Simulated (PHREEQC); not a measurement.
Part of a PHREEQC output (ion-association model, phreeqc.dat) (species under 1e-09 mol/kgw left out):

```
Initial solution 1.

-----------------------------Solution composition------------------------------

	Elements           Molality       Moles

	F                 5.690e-03   5.690e-03
	Na                1.900e-04   1.900e-04

----------------------------Description of solution----------------------------

                                       pH  =   2.814      Charge balance
                                       pe  =   4.000
    Specific Conductance (µS/cm,  25°C)  = 645
                        Density (g/cm³)  =   0.99711
                               Volume (L)  =   1.00301
                        Activity of water  =   1.000
                 Ionic strength (mol/kgw)  =   1.792e-03
                       Mass of water (kg)  =   1.000e+00
                 Total alkalinity (eq/kg)  =  -5.500e-03
                       Temperature (°C)  =  25.00
                  Electrical balance (eq)  =  -4.314e-15
 Percent error, 100*(Cat-|An|)/(Cat+|An|)  =  -0.00
                               Iterations  =   7
                                  Total H  = 1.110179e+02
                                  Total O  = 5.550622e+01

----------------------------Distribution of species----------------------------

                                               Log       Log       Log    mole V
   Species          Molality    Activity  Molality  Activity     Gamma  cm³/mol

   H+              1.602e-03   1.533e-03    -2.795    -2.814    -0.019      0.00
   H2O             5.551e+01   9.999e-01     1.744    -0.000     0.000     18.07
F             5.690e-03
   HF              3.871e-03   3.873e-03    -2.412    -2.412     0.000     12.50
   F-              1.766e-03   1.684e-03    -2.753    -2.774    -0.021     -1.31
   HF2-            2.623e-05   2.503e-05    -4.581    -4.602    -0.020     22.07
   NaF             1.755e-07   1.756e-07    -6.756    -6.756     0.000      7.26
Na            1.900e-04
   Na+             1.898e-04   1.812e-04    -3.722    -3.742    -0.020     -1.46
   NaF             1.755e-07   1.756e-07    -6.756    -6.756     0.000      7.26

------------------------------Saturation indices-------------------------------

  Phase               SI** log IAP   log K(298 K,   1 atm)

  H2(g)           -13.68    -16.78   -3.10  H2
  H2O(g)           -1.50     -0.00    1.50  H2O
  O2(g)           -55.93    -58.82   -2.89  O2

**For a gas, SI = log10(fugacity). Fugacity = pressure * phi / 1 atm.
  For ideal gases, phi = 1.
```

Question: What share of the F does its main species hold, and what mean charge does dissolved F carry?

Answer: HF holds 68 % of the F; over all its species the charge per F is -0.31.

This is a speciation only: nothing precipitates in the calculation. Species that the database lacks are ignored. Rows of some solids may be left out of the saturation table. The pe isn't typed and stays at its default of 4, so the indices of metals, sulfur and redox gases mean little.
